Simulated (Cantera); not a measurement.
Charge: 1 mol Fe3O4, 1.7 mol H2O, a varied amount of O2, 0.37 mol HCl, at 100000 Pa.

Points: T (K) = 873, 948, 1023, 1098, 1173, 1248, 1323, 1398, 1473, 1548, 1623, 1698; n(O2) (mol) = 0.016, 0.024, 0.036, 0.054, 0.082, 0.12, 0.19, 0.28, 0.43, 0.64, 0.97, 1.5, 2.2.

Cantera's Mixture.equilibrate('TP', solver="vcs", rtol=1e-11, max_steps=5000) on the NASA tables stopped like this:

```
*******************************************************************************
CanteraError thrown by VCS_SOLVE::solve_tp_inner:
vcs_solve_TP: ERROR on step change wt[24:FeCL3(L)]: -1.3877787807814457e-17 < 0.0
*******************************************************************************
```

Q: What got this run through?

A: Several could match; the one computed here: The failure is numerical, not chemical. The same input converged with solver="gibbs", rtol=1e-10, max_steps=50000, and the result passed a check of the equilibrium conditions:
```
    873      0.016  Fe2O3(s) + Fe3O4(s)
    873      0.024  Fe2O3(s) + Fe3O4(s)
    873      0.036  Fe2O3(s) + Fe3O4(s)
    873      0.054  Fe2O3(s) + Fe3O4(s)
    873      0.082  Fe2O3(s) + Fe3O4(s)
    873       0.12  Fe2O3(s) + Fe3O4(s)
    873       0.19  Fe2O3(s) + Fe3O4(s)
    873       0.28  Fe2O3(s)
    873       0.43  Fe2O3(s)
    873       0.64  Fe2O3(s)
    873       0.97  Fe2O3(s)
    873        1.5  Fe2O3(s)
    873        2.2  Fe2O3(s)
    948      0.016  Fe2O3(s) + Fe3O4(s)
    948      0.024  Fe2O3(s) + Fe3O4(s)
    948      0.036  Fe2O3(s) + Fe3O4(s)
    948      0.054  Fe2O3(s) + Fe3O4(s)
    948      0.082  Fe2O3(s) + Fe3O4(s)
    948       0.12  Fe2O3(s) + Fe3O4(s)
    948       0.19  Fe2O3(s) + Fe3O4(s)
    948       0.28  Fe2O3(s)
    948       0.43  Fe2O3(s)
    948       0.64  Fe2O3(s)
    948       0.97  Fe2O3(s)
    948        1.5  Fe2O3(s)
    948        2.2  Fe2O3(s)
   1023      0.016  Fe2O3(s) + Fe3O4(s)
   1023      0.024  Fe2O3(s) + Fe3O4(s)
   1023      0.036  Fe2O3(s) + Fe3O4(s)
   1023      0.054  Fe2O3(s) + Fe3O4(s)
   1023      0.082  Fe2O3(s) + Fe3O4(s)
   1023       0.12  Fe2O3(s) + Fe3O4(s)
   1023       0.19  Fe2O3(s) + Fe3O4(s)
   1023       0.28  Fe2O3(s)
   1023       0.43  Fe2O3(s)
   1023       0.64  Fe2O3(s)
   1023       0.97  Fe2O3(s)
   1023        1.5  Fe2O3(s)
   1023        2.2  Fe2O3(s)
   1098      0.016  Fe2O3(s) + Fe3O4(s)
   1098      0.024  Fe2O3(s) + Fe3O4(s)
   1098      0.036  Fe2O3(s) + Fe3O4(s)
   1098      0.054  Fe2O3(s) + Fe3O4(s)
   1098      0.082  Fe2O3(s) + Fe3O4(s)
   1098       0.12  Fe2O3(s) + Fe3O4(s)
   1098       0.19  Fe2O3(s) + Fe3O4(s)
   1098       0.28  Fe2O3(s)
   1098       0.43  Fe2O3(s)
   1098       0.64  Fe2O3(s)
   1098       0.97  Fe2O3(s)
   1098        1.5  Fe2O3(s)
   1098        2.2  Fe2O3(s)
   1173      0.016  Fe2O3(s) + Fe3O4(s)
   1173      0.024  Fe2O3(s) + Fe3O4(s)
   1173      0.036  Fe2O3(s) + Fe3O4(s)
   1173      0.054  Fe2O3(s) + Fe3O4(s)
   1173      0.082  Fe2O3(s) + Fe3O4(s)
   1173       0.12  Fe2O3(s) + Fe3O4(s)
   1173       0.19  Fe2O3(s) + Fe3O4(s)
   1173       0.28  Fe2O3(s)
   1173       0.43  Fe2O3(s)
   1173       0.64  Fe2O3(s)
   1173       0.97  Fe2O3(s)
   1173        1.5  Fe2O3(s)
   1173        2.2  Fe2O3(s)
   1248      0.016  Fe2O3(s) + Fe3O4(s)
   1248      0.024  Fe2O3(s) + Fe3O4(s)
   1248      0.036  Fe2O3(s) + Fe3O4(s)
   1248      0.054  Fe2O3(s) + Fe3O4(s)
   1248      0.082  Fe2O3(s) + Fe3O4(s)
   1248       0.12  Fe2O3(s) + Fe3O4(s)
   1248       0.19  Fe2O3(s) + Fe3O4(s)
   1248       0.28  Fe2O3(s)
   1248       0.43  Fe2O3(s)
   1248       0.64  Fe2O3(s)
   1248       0.97  Fe2O3(s)
   1248        1.5  Fe2O3(s)
   1248        2.2  Fe2O3(s)
   1323      0.016  Fe2O3(s) + Fe3O4(s)
   1323      0.024  Fe2O3(s) + Fe3O4(s)
   1323      0.036  Fe2O3(s) + Fe3O4(s)
   1323      0.054  Fe2O3(s) + Fe3O4(s)
   1323      0.082  Fe2O3(s) + Fe3O4(s)
   1323       0.12  Fe2O3(s) + Fe3O4(s)
   1323       0.19  Fe2O3(s) + Fe3O4(s)
   1323       0.28  Fe2O3(s)
   1323       0.43  Fe2O3(s)
   1323       0.64  Fe2O3(s)
   1323       0.97  Fe2O3(s)
   1323        1.5  Fe2O3(s)
   1323        2.2  Fe2O3(s)
   1398      0.016  Fe2O3(s) + Fe3O4(s)
   1398      0.024  Fe2O3(s) + Fe3O4(s)
   1398      0.036  Fe2O3(s) + Fe3O4(s)
   1398      0.054  Fe2O3(s) + Fe3O4(s)
   1398      0.082  Fe2O3(s) + Fe3O4(s)
   1398       0.12  Fe2O3(s) + Fe3O4(s)
   1398       0.19  Fe2O3(s) + Fe3O4(s)
   1398       0.28  Fe2O3(s)
   1398       0.43  Fe2O3(s)
   1398       0.64  Fe2O3(s)
   1398       0.97  Fe2O3(s)
   1398        1.5  Fe2O3(s)
   1398        2.2  Fe2O3(s)
   1473      0.016  Fe2O3(s) + Fe3O4(s)
   1473      0.024  Fe2O3(s) + Fe3O4(s)
   1473      0.036  Fe2O3(s) + Fe3O4(s)
   1473      0.054  Fe2O3(s) + Fe3O4(s)
   1473      0.082  Fe2O3(s) + Fe3O4(s)
   1473       0.12  Fe2O3(s) + Fe3O4(s)
   1473       0.19  Fe2O3(s) + Fe3O4(s)
   1473       0.28  Fe2O3(s)
   1473       0.43  Fe2O3(s)
   1473       0.64  Fe2O3(s)
   1473       0.97  Fe2O3(s)
   1473        1.5  Fe2O3(s)
   1473        2.2  Fe2O3(s)
   1548      0.016  Fe3O4(s)
   1548      0.024  Fe3O4(s)
   1548      0.036  Fe2O3(s) + Fe3O4(s)
   1548      0.054  Fe2O3(s) + Fe3O4(s)
   1548      0.082  Fe2O3(s) + Fe3O4(s)
   1548       0.12  Fe2O3(s) + Fe3O4(s)
   1548       0.19  Fe2O3(s) + Fe3O4(s)
   1548       0.28  Fe2O3(s) + Fe3O4(s)
   1548       0.43  Fe2O3(s)
   1548       0.64  Fe2O3(s)
   1548       0.97  Fe2O3(s)
   1548        1.5  Fe2O3(s)
   1548        2.2  Fe2O3(s)
   1623      0.016  Fe3O4(s)
   1623      0.024  Fe3O4(s)
   1623      0.036  Fe3O4(s)
   1623      0.054  Fe3O4(s)
   1623      0.082  Fe3O4(s)
   1623       0.12  Fe3O4(s)
   1623       0.19  Fe3O4(s)
   1623       0.28  Fe2O3(s) + Fe3O4(s)
   1623       0.43  Fe2O3(s) + Fe3O4(s)
   1623       0.64  Fe2O3(s)
   1623       0.97  Fe2O3(s)
   1623        1.5  Fe2O3(s)
   1623        2.2  Fe2O3(s)
   1698      0.016  Fe3O4(s)
   1698      0.024  Fe3O4(s)
   1698      0
```

The gas is ideal and each condensed phase is pure. Mutual solubility and eutectic melting of coexisting phases are not modelled. Condensed phases not in the tables: FeOCl.
